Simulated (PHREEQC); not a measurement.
Synthetic water in mmol/kgw, 35 °C, pH 6.28, pe -1.8:

```json
[
 {"constituent": "Na", "mmol/kgw": "14.2"},
 {"constituent": "K", "mmol/kgw": "0.0384"},
 {"constituent": "Ca", "mmol/kgw": "8.11"},
 {"constituent": "Mg", "mmol/kgw": "0.267"},
 {"constituent": "Cl", "mmol/kgw": "18.7"},
 {"constituent": "S(6)", "mmol/kgw": "2.13"},
 {"constituent": "Alkalinity (meq/kgw)", "mmol/kgw": "8.09"},
 {"constituent": "Fe(2)", "mmol/kgw": "0.163"},
 {"constituent": "Ba", "mmol/kgw": "0.02"}
]
```

Na is adjusted to close the charge balance.
Valence states are taken as typed.

Computed with PHREEQC (ion-association model, phreeqc.dat).

This is a speciation only: nothing precipitates in the calculation.

Predict the ionic strength.

ionic strength 0.0385 mol/kgw.

In which forms is Fe present?

Fe+2 67 %, FeHCO3+ 26 %, FeSO4 5.4 %, FeCl+ 0.9 %, FeCO3 0.6 % of the Fe.

Saturation is exceeded, for instance for Barite, Siderite; the values hold only as long as no solid forms.
